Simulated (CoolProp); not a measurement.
A simple Rankine cycle with CF3OCH3 (HFE-143m): condensing at 301.15 K, boiler at 1.61 MPa, turbine inlet 353.3 K, turbine efficiency 0.85, pump efficiency 0.8, no recuperator. Each further row changes one setting.

Model: reference Helmholtz-energy equation of state, Akasaka 2012, in CoolProp.

```tsv
case	thermal efficiency (%)	net work (kJ/kg)	heat in (kJ/kg)	turbine exit temperature (K)	volume ratio over the turbine
as stated	8.0	17.0	213	320.0	2.71
turbine inlet 373.3 K	8.0	19.2	238	341.6	2.63
condensing temperature 293.15 K	9.6	21.5	225	313.0	3.43
boiler pressure 1.13 MPa	5.3	11.8	223	334.2	1.82
turbine efficiency 0.75	7.0	14.9	213	322.0	2.73
```
